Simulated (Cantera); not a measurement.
## Premixed flame

A freely propagating, adiabatic, planar premixed flame of 5.81 % C₂H₄, 19.8 % O₂, 74.4 % N₂, equivalence ratio 0.88, unburnt at 448 K and 5.00 bar; mixture-averaged transport, grid criteria slope 0.08 and curve 0.16, no radiation.

Detailed kinetics in Cantera: GRI-Mech 3.0 (53 species, 325 reactions). GRI-Mech 3.0 was tuned for natural gas; its chemistry of ethylene as a main component is partial and can be far from experiment. Burning velocities carry a grid error of a few per cent, more on coarse grids.

```
z (mm)   T (K)  u (m/s)    x C₂H₄    x O₂    x H₂O₂     x CO₂      x CO   x CH₂CO
-------  -----  -------  --------  ------  --------  --------  --------  --------
-0.193     448    0.981    0.0581   0.198   1.02e-7   1.55e-7   3.20e-6     <1e-8
-0.129     449    0.984    0.0580   0.198   1.55e-6   3.41e-6   4.86e-5   2.57e-7
-0.0964    453    0.993    0.0579   0.197   5.31e-6   1.38e-5  0.000168   1.13e-6
-0.0643    477     1.05    0.0574   0.195   3.26e-5  0.000123   0.00108   1.23e-5
-0.0321    756     1.68    0.0486   0.173  0.000265   0.00284    0.0135  0.000415
-0.0161   1186     2.67    0.0296   0.135  0.000301    0.0103    0.0360   0.00183
0         1620     3.69   0.00821  0.0916   1.68e-5    0.0238    0.0600   0.00255
0.0161    1853     4.24  0.000736  0.0642   1.40e-6    0.0399    0.0644  0.000805
0.0321    1951     4.44   2.69e-5  0.0515   9.41e-7    0.0543    0.0551  0.000102
0.0643    2057     4.64   2.40e-8  0.0417   7.05e-7    0.0730    0.0387   8.42e-7
0.129     2174     4.86     <1e-8  0.0352   4.88e-7    0.0876    0.0258     <1e-8
0.257     2276     5.05     <1e-8  0.0309   3.39e-7    0.0966    0.0178     <1e-8
0.514     2346     5.19     <1e-8  0.0278   2.61e-7     0.103    0.0118     <1e-8
```
x: mole fraction of selected species; z is measured from the peak of heat release.

| Quantity | Result |
|---|---|
| laminar burning velocity | 98.0 cm/s |
| thermal thickness | 0.0643 mm |
| peak x(H₂O₂) | 0.000344 |
| peak x(CO) | 0.0653 |
| peak x(CH₂CO) | 0.00275 |
| grid points | 146 |
